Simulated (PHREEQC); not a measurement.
Part of a PHREEQC output (ion-association model, phreeqc.dat) (species under 1e-09 mol/kgw left out):

```
Initial solution 1.

-----------------------------Solution composition------------------------------

	Elements           Molality       Moles

	F                 3.306e-01   3.306e-01
	P                 3.000e-04   3.000e-04
	Si                5.400e-02   5.400e-02

----------------------------Description of solution----------------------------

                                       pH  =   1.079      Charge balance
                                       pe  =   4.000
    Specific Conductance (µS/cm,  50°C)  = 47299
                        Density (g/cm³)  =   0.99338
                               Volume (L)  =   1.01481
                        Activity of water  =   0.997
                 Ionic strength (mol/kgw)  =   1.560e-01
                       Mass of water (kg)  =   1.000e+00
                 Total alkalinity (eq/kg)  =  -3.309e-01
                       Temperature (°C)  =  50.00
                  Electrical balance (eq)  =   1.228e-12
 Percent error, 100*(Cat-|An|)/(Cat+|An|)  =   0.00
                               Iterations  =  10
                                  Total H  = 1.111444e+02
                                  Total O  = 5.551566e+01

----------------------------Distribution of species----------------------------

                                               Log       Log       Log    mole V
   Species          Molality    Activity  Molality  Activity     Gamma  cm³/mol

   H+              1.041e-01   8.327e-02    -0.983    -1.079    -0.097      0.00
   H2O             5.551e+01   9.970e-01     1.744    -0.001     0.000     18.23
F             3.306e-01
   SiF6-2          5.194e-02   1.606e-02    -1.284    -1.794    -0.510     44.84
   HF              1.880e-02   1.949e-02    -1.726    -1.710     0.016     13.33
   F-              1.359e-04   9.739e-05    -3.867    -4.011    -0.145     -1.08
   HF2-            1.101e-05   8.233e-06    -4.958    -5.084    -0.126     23.05
P             3.000e-04
   H3PO4           2.764e-04   2.865e-04    -3.558    -3.543     0.016     48.41
   H2PO4-          2.359e-05   1.775e-05    -4.627    -4.751    -0.124     33.19
Si            5.400e-02
   SiF6-2          5.194e-02   1.606e-02    -1.284    -1.794    -0.510     44.84
   H4SiO4          2.060e-03   2.136e-03    -2.686    -2.670     0.016     50.51

------------------------------Saturation indices-------------------------------

  Phase               SI** log IAP   log K(323 K,   1 atm)

  Chalcedony        0.62     -2.67   -3.28  SiO2
  H2(g)           -10.27    -13.41   -3.14  H2
  H2O(g)           -0.92     -0.00    0.92  H2O
  O2(g)           -55.09    -58.12   -3.03  O2
  Quartz            0.97     -2.67   -3.64  SiO2
  SiO2(a)          -0.15     -2.67   -2.52  SiO2

**For a gas, SI = log10(fugacity). Fugacity = pressure * phi / 1 atm.
  For ideal gases, phi = 1.
```

Question: What share of the F does its main species hold, and what mean charge does dissolved F carry?

Answer: SiF6-2 holds 94 % of the F; over all its species the charge per F is -0.31.

This is a speciation only: nothing precipitates in the calculation. Examples of supersaturated solids here: Quartz (slow to form), Chalcedony (slow to form). Others may be too. Constants without temperature data keep their 25 °C values here. SiF6-2 is the database's only silicon fluoride. Rows of some solids may be left out of the saturation table. The pe isn't typed and stays at its default of 4, so the indices of metals, sulfur and redox gases mean little. The printed conductance leaves out ions that have no diffusion coefficient in the database. Solids whose constants lack an enthalpy keep their 25 °C log K in the table.
